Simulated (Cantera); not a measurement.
Source: NASA polynomial tables (part measured, part estimated), evaluated in Cantera. Values are per mole of reaction as written; species without (g) are pure solids or liquids, kept so even where they would boil at 1 bar.

6 CrN + 4 O3(g) = 3 N2O(g) + 3 Cr2O3, with ΔH° = -3023.9 kJ and ΔS° = -279.8 J/K at 300 K.

How far is the shortcut ΔG° ≈ ΔH°(300 K) − T·ΔS°(300 K) from the full temperature-dependent value at 675, 775, 875, 975, 1075, 1175, 1275 K?


| T (K) | shortcut (kJ) | full (kJ) | difference (kJ) | difference in log10 K |
|---|---|---|---|---|
| 675 | -2835.0 | -2835.7 | 0.6 | -0.05 |
| 775 | -2807.0 | -2807.9 | 0.9 | -0.06 |
| 875 | -2779.1 | -2780.2 | 1.2 | -0.07 |
| 975 | -2751.1 | -2752.6 | 1.5 | -0.08 |
| 1075 | -2723.1 | -2725.1 | 2.0 | -0.10 |
| 1175 | -2695.1 | -2697.6 | 2.4 | -0.11 |
| 1275 | -2667.2 | -2670.2 | 3.0 | -0.12 |
The shortcut ignores the heat-capacity change of the reaction.
